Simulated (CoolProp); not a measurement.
The fluid at 298.15 K and 0.0108 MPa expands adiabatically to 0.00502 MPa with isentropic efficiency 1. The same conditions are run with several fluids, on thermodynamics alone (safety and materials aside).

Values from CoolProp's reference Helmholtz-energy equation of state of each fluid (tetrahydrofuran: Fiedler 2023; n-pentane: Thol 2019; R1336mzz(E): Akasaka 2023; propylene: Lemmon 2013; diethyl ether: Thol 2014).

```json
[
 {"fluid": "tetrahydrofuran", "work (kJ/kg)": "[?]", "final temperature (K)": "[?]", "final density (kg/m³)": "0.160"},
 {"fluid": "n-pentane", "work (kJ/kg)": "[?]", "final temperature (K)": "282.3", "final density (kg/m³)": "0.155"},
 {"fluid": "R1336mzz(E)", "work (kJ/kg)": "11.3", "final temperature (K)": "284.1", "final density (kg/m³)": "0.349"},
 {"fluid": "propylene", "work (kJ/kg)": "[?]", "final temperature (K)": "269.1", "final density (kg/m³)": "0.0945"},
 {"fluid": "diethyl ether", "work (kJ/kg)": "24.8", "final temperature (K)": "282.4", "final density (kg/m³)": "0.159"}
]
```

**Question.** Complete the blanks.

**Answer.** 
- tetrahydrofuran, work (kJ/kg): 25.1
- tetrahydrofuran, final temperature (K): 273.0
- n-pentane, work (kJ/kg): 25.5
- propylene, work (kJ/kg): 42.9
